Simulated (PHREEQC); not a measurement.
PHREEQC input (ion-association model, phreeqc.dat):

```
SOLUTION 1
  temp 25
  units mmol/kgw
  pH 3.07
  pe 10.7
  Na 9.47
  K 1.01
  Ca 3.04
  Mg 10.9
  Cl 12.4
  S(6) 12.9
  Mn(2) 0.00804
END
```

Output (species under 1e-10 mol/kgw left out):

```
Initial solution 1.

-----------------------------Solution composition------------------------------

	Elements           Molality       Moles

	Ca                3.040e-03   3.040e-03
	Cl                1.240e-02   1.240e-02
	K                 1.010e-03   1.010e-03
	Mg                1.090e-02   1.090e-02
	Mn(2)             8.040e-06   8.040e-06
	Na                9.470e-03   9.470e-03
	S(6)              1.290e-02   1.290e-02

----------------------------Description of solution----------------------------

                                       pH  =   3.070
                                       pe  =  10.700
    Specific Conductance (µS/cm,  25°C)  = 3445
                        Density (g/cm³)  =   0.99917
                               Volume (L)  =   1.00316
                        Activity of water  =   0.999
                 Ionic strength (mol/kgw)  =   4.844e-02
                       Mass of water (kg)  =   1.000e+00
                 Total alkalinity (eq/kg)  =  -1.387e-03
                       Temperature (°C)  =  25.00
                  Electrical balance (eq)  =   1.563e-03
 Percent error, 100*(Cat-|An|)/(Cat+|An|)  =   2.58
                               Iterations  =   5
                                  Total H  = 1.110138e+02
                                  Total O  = 5.555782e+01

----------------------------Distribution of species----------------------------

                                               Log       Log       Log    mole V
   Species          Molality    Activity  Molality  Activity     Gamma  cm³/mol

   H+              9.954e-04   8.511e-04    -3.002    -3.070    -0.068      0.00
   H2O             5.551e+01   9.992e-01     1.744    -0.000     0.000     18.07
Ca            3.040e-03
   Ca+2            2.295e-03   1.094e-03    -2.639    -2.961    -0.322    -17.63
   CaSO4           7.400e-04   7.483e-04    -3.131    -3.126     0.005      7.50
   CaHSO4+         5.087e-06   4.186e-06    -5.294    -5.378    -0.085     (0)
Cl            1.240e-02
   Cl-             1.240e-02   1.012e-02    -1.907    -1.995    -0.088     18.25
   MnCl+           1.440e-07   1.191e-07    -6.842    -6.924    -0.082     -2.97
   MnCl2           5.206e-10   5.265e-10    -9.283    -9.279     0.005     85.89
K             1.010e-03
   K+              9.839e-04   8.019e-04    -3.007    -3.096    -0.089      9.17
   KSO4-           2.610e-05   2.167e-05    -4.583    -4.664    -0.081     34.28
Mg            1.090e-02
   Mg+2            7.595e-03   3.706e-03    -2.119    -2.431    -0.312    -21.32
   MgSO4           3.305e-03   3.342e-03    -2.481    -2.476     0.005      5.84
Mn(2)         8.040e-06
   Mn+2            5.941e-06   2.889e-06    -5.226    -5.539    -0.313    -18.75
   MnSO4           1.954e-06   1.976e-06    -5.709    -5.704     0.005     22.54
   MnCl+           1.440e-07   1.191e-07    -6.842    -6.924    -0.082     -2.97
   MnCl2           5.206e-10   5.265e-10    -9.283    -9.279     0.005     85.89
Na            9.470e-03
   Na+             9.292e-03   7.680e-03    -2.032    -2.115    -0.083     -1.22
   NaSO4-          1.783e-04   1.481e-04    -3.749    -3.830    -0.081     15.41
S(6)          1.290e-02
   SO4-2           8.257e-03   3.847e-03    -2.083    -2.415    -0.332     15.22
   MgSO4           3.305e-03   3.342e-03    -2.481    -2.476     0.005      5.84
   CaSO4           7.400e-04   7.483e-04    -3.131    -3.126     0.005      7.50
   HSO4-           3.868e-04   3.183e-04    -3.413    -3.497    -0.085     40.45
   NaSO4-          1.783e-04   1.481e-04    -3.749    -3.830    -0.081     15.41
   KSO4-           2.610e-05   2.167e-05    -4.583    -4.664    -0.081     34.28
   CaHSO4+         5.087e-06   4.186e-06    -5.294    -5.378    -0.085     (0)
   MnSO4           1.954e-06   1.976e-06    -5.709    -5.704     0.005     22.54

------------------------------Saturation indices-------------------------------

  Phase               SI** log IAP   log K(298 K,   1 atm)

  Gypsum           -0.80     -5.38   -4.58  CaSO4:2H2O
  H2(g)           -27.59    -30.69   -3.10  H2
  H2O(g)           -1.50     -0.00    1.50  H2O
  Halite           -5.68     -4.11    1.57  NaCl
  Hausmannite     -31.69     29.34   61.03  Mn3O4
  Manganite       -10.97     14.37   25.34  MnOOH
  O2(g)           -28.11    -31.00   -2.89  O2
  Pyrochroite     -14.60      0.60   15.20  Mn(OH)2
  Pyrolusite      -13.24     28.14   41.38  MnO2:H2O
  Sylvite          -5.99     -5.09    0.90  KCl

**For a gas, SI = log10(fugacity). Fugacity = pressure * phi / 1 atm.
  For ideal gases, phi = 1.
```

No solid was allowed to form. Complexes and solids missing from the database can't appear. Rows of some solids may be left out of the saturation table.
